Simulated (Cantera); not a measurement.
Stirred combustor or abatement burner

A perfectly stirred reactor is fed with C2H6 : O2 : N2 = 1 : 5.83 : 21.9 (molar parts), at 10.0 bar; it is adiabatic with a 525 K inlet, and is followed from long to short residence time, starting on the burning branch (τ in s: 0.35, 0.12, 0.043, 0.015, 0.0055, 0.0019, 0.00068, 0.00024, 8.6e-05, 3e-05, 1.1e-05, 3.8e-06).

Cantera simulation using GRI-Mech 3.0 (53 species, 325 reactions); the numbers are that mechanism's predictions, not measurements.

```csv
τ (s),T (K),x C2H6,x O2,x CH2CO,x O,x HCO
0.35,1875,9.05e-8,0.0795,1.46e-7,2.32e-5,3.54e-10
0.12,1875,2.52e-7,0.0796,4.13e-7,2.61e-5,1.02e-9
0.043,1874,6.41e-7,0.0796,1.08e-6,3.32e-5,2.79e-9
0.015,1872,1.55e-6,0.0797,2.75e-6,4.98e-5,7.83e-9
0.0055,1868,3.40e-6,0.0798,6.25e-6,8.26e-5,2.12e-8
0.0019,1861,7.48e-6,0.0801,1.40e-5,0.000149,6.24e-8
0.00068,1847,1.60e-5,0.0808,2.88e-5,0.000262,1.84e-7
0.00024,1818,3.63e-5,0.0823,5.85e-5,0.000431,5.67e-7
8.6e-5,1751,0.000104,0.0867,0.000135,0.000542,1.77e-6
3.0e-5,525,0.0348,0.203,<1e-12,<1e-12,<1e-12
1.1e-5,525,0.0348,0.203,<1e-12,<1e-12,<1e-12
3.8e-6,525,0.0348,0.203,<1e-12,<1e-12,<1e-12
```
x: mole fraction; the columns are a selection and need not sum to one.
